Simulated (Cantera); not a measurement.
## Stirred combustor or abatement burner

A perfectly stirred reactor is fed with C₂H₆ : O₂ : N₂ = 1 : 5.93 : 54 (molar parts), equivalence ratio 0.59, at 750 Torr; it is adiabatic with a 500 K inlet, and is followed from long to short residence time, starting on the burning branch (τ in s: 0.091, 0.031, 0.011, 0.0037, 0.0013, 0.00043, 0.00015, 5.1e-05, 1.8e-05).

Computed with Cantera and GRI-Mech 3.0 (53 species, 325 reactions).

| τ (s) | T (K) | x C₂H₆ | x O₂ | x HCN | x C₂H | x H₂ | x OH | x NO₂ |
|---|---|---|---|---|---|---|---|---|
| 0.091 | 1185 | 2.83e-5 | 0.0408 | 4.22e-10 | 1.06e-11 | 9.95e-5 | 5.72e-5 | 2.35e-9 |
| 0.031 | 500 | 0.0164 | 0.0973 | <1e-12 | <1e-12 | <1e-12 | <1e-12 | <1e-12 |
| 0.011 | 500 | 0.0164 | 0.0973 | <1e-12 | <1e-12 | <1e-12 | <1e-12 | <1e-12 |
| 0.0037 | 500 | 0.0164 | 0.0973 | <1e-12 | <1e-12 | <1e-12 | <1e-12 | <1e-12 |
| 0.0013 | 500 | 0.0164 | 0.0973 | <1e-12 | <1e-12 | <1e-12 | <1e-12 | <1e-12 |
| 0.00043 | 500 | 0.0164 | 0.0973 | <1e-12 | <1e-12 | <1e-12 | <1e-12 | <1e-12 |
| 0.00015 | 500 | 0.0164 | 0.0973 | <1e-12 | <1e-12 | <1e-12 | <1e-12 | <1e-12 |
| 5.1e-5 | 500 | 0.0164 | 0.0973 | <1e-12 | <1e-12 | <1e-12 | <1e-12 | <1e-12 |
| 1.8e-5 | 500 | 0.0164 | 0.0973 | <1e-12 | <1e-12 | <1e-12 | <1e-12 | <1e-12 |
x: mole fraction; the columns are a selection and need not sum to one.
